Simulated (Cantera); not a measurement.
What does this Cantera script print?

```python
import numpy as np
import cantera as ct

gas = ct.Solution("gri30.yaml")
gas.TPX = 525, 1000000, {'C2H6': 1, 'O2': 6.14, 'N2': 39.3}
inlet = ct.Reservoir(gas, clone=True)
gas.equilibrate("HP")  # start burning
reactor = ct.IdealGasConstPressureReactor(gas, energy="on", clone=False)
exhaust = ct.Reservoir(gas, clone=True)
tau = [0.033, 0.014, 0.0058, 0.0024, 0.001, 0.00043, 0.00018, 7.6e-05, 3.2e-05, 1.3e-05, 5.6e-06][0]
for a, b in ((inlet, reactor), (reactor, exhaust)):
    ct.MassFlowController(a, b, mdot=lambda t: reactor.mass / tau)
net = ct.ReactorNet([reactor])
show = ['C2H6', 'O2', 'CH2O', 'H', 'HCN', 'CH2']

rows = []
print(f"{'tau/s':>10s}{'T/K':>9s}" + "".join(f"{s:>11s}" for s in show))
for tau in [0.033, 0.014, 0.0058, 0.0024, 0.001, 0.00043, 0.00018, 7.6e-05, 3.2e-05, 1.3e-05, 5.6e-06]:
    net.initial_time = 0.0
    net.advance(30 * tau)
    before = gas.X
    net.advance(40 * tau)
    drift = np.max(np.abs(gas.X - before) / (gas.X + 1e-9))
    rows.append([gas.T, *gas[show].X, drift])
    print(f"{tau:10.3e}{gas.T:9.1f}" + "".join(f"{x:11.3e}" for x in gas[show].X))
```

It prints:

```
     tau/s      T/K       C2H6         O2       CH2O          H        HCN        CH2
 3.300e-02   1407.7  1.489e-05  5.704e-02  3.475e-06  5.638e-07  1.255e-09  1.563e-09
 1.400e-02   1391.4  3.658e-05  5.811e-02  9.596e-06  1.195e-06  1.380e-09  3.606e-09
 5.800e-03   1328.4  1.483e-04  6.229e-02  4.320e-05  2.027e-06  4.711e-10  5.682e-09
 2.400e-03    525.0  2.153e-02  1.322e-01 -1.255e-18  4.968e-35 -2.901e-24  2.223e-35
 1.000e-03    525.0  2.153e-02  1.322e-01 -2.315e-21  2.003e-35 -5.351e-27  2.930e-38
 4.300e-04    525.0  2.153e-02  1.322e-01 -1.463e-22  1.997e-35 -3.380e-28 -1.576e-38
 1.800e-04    525.0  2.153e-02  1.322e-01 -9.238e-24  1.999e-35 -2.135e-29 -1.833e-39
 7.600e-05    525.0  2.153e-02  1.322e-01 -5.836e-25  1.999e-35 -1.349e-30 -1.291e-40
 3.200e-05    525.0  2.153e-02  1.322e-01 -3.686e-26  1.998e-35 -8.520e-32  2.387e-41
 1.300e-05    525.0  2.153e-02  1.322e-01 -2.328e-27  1.997e-35 -5.382e-33  3.327e-42
 5.600e-06    525.0  2.153e-02  1.322e-01 -1.471e-28  1.995e-35 -3.399e-34  8.865e-43
```

Model: GRI-Mech 3.0 (53 species, 325 reactions), integrated in Cantera.
